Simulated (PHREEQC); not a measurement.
PHREEQC input (ion-association model, phreeqc.dat):

```
SOLUTION 1
  temp 25
  units mmol/kgw
  pH 7 charge
  F 14
  P 4.7
  Na 9.4
END
```

Output (species under 1e-12 mol/kgw left out):

```
Initial solution 1.

-----------------------------Solution composition------------------------------

	Elements           Molality       Moles

	F                 1.400e-02   1.400e-02
	Na                9.400e-03   9.400e-03
	P                 4.700e-03   4.700e-03

----------------------------Description of solution----------------------------

                                       pH  =   3.030      Charge balance
                                       pe  =   4.000
    Specific Conductance (µS/cm,  25°C)  = 1200
                        Density (g/cm³)  =   0.99775
                               Volume (L)  =   1.00321
                        Activity of water  =   1.000
                 Ionic strength (mol/kgw)  =   1.040e-02
                       Mass of water (kg)  =   1.000e+00
                 Total alkalinity (eq/kg)  =  -9.300e-03
                       Temperature (°C)  =  25.00
                  Electrical balance (eq)  =   2.259e-12
 Percent error, 100*(Cat-|An|)/(Cat+|An|)  =   0.00
                               Iterations  =   9
                                  Total H  = 1.110311e+02
                                  Total O  = 5.552502e+01

----------------------------Distribution of species----------------------------

                                               Log       Log       Log    mole V
   Species          Molality    Activity  Molality  Activity     Gamma  cm³/mol

   H+              1.024e-03   9.340e-04    -2.990    -3.030    -0.040      0.00
   OH-             1.206e-11   1.083e-11   -10.919   -10.965    -0.047     -4.03
   H2O             5.551e+01   9.995e-01     1.744    -0.000     0.000     18.07
F             1.400e-02
   HF              7.582e-03   7.600e-03    -2.120    -2.119     0.001     12.50
   F-              6.040e-03   5.426e-03    -2.219    -2.266    -0.047     -1.25
   HF2-            1.758e-04   1.582e-04    -3.755    -3.801    -0.046     22.13
   NaF             2.633e-05   2.639e-05    -4.580    -4.579     0.001      7.26
Na            9.400e-03
   Na+             9.374e-03   8.453e-03    -2.028    -2.073    -0.045     -1.38
   NaF             2.633e-05   2.639e-05    -4.580    -4.579     0.001      7.26
   NaHPO4-         4.581e-09   4.139e-09    -8.339    -8.383    -0.044     34.22
P             4.700e-03
   H2PO4-          4.181e-03   3.778e-03    -2.379    -2.423    -0.044     33.28
   H3PO4           5.183e-04   5.195e-04    -3.285    -3.284     0.001     47.41
   HPO4-2          3.785e-07   2.511e-07    -6.422    -6.600    -0.178      6.98
   NaHPO4-         4.581e-09   4.139e-09    -8.339    -8.383    -0.044     34.22

------------------------------Saturation indices-------------------------------

  Phase               SI** log IAP   log K(298 K,   1 atm)

  H2(g)           -14.11    -17.21   -3.10  H2
  H2O(g)           -1.50     -0.00    1.50  H2O
  O2(g)           -55.07    -57.96   -2.89  O2

**For a gas, SI = log10(fugacity). Fugacity = pressure * phi / 1 atm.
  For ideal gases, phi = 1.
```

No solid was allowed to form. Species that the database lacks are ignored. Rows of some solids may be left out of the saturation table. The pe isn't typed and stays at its default of 4, so the indices of metals, sulfur and redox gases mean little.
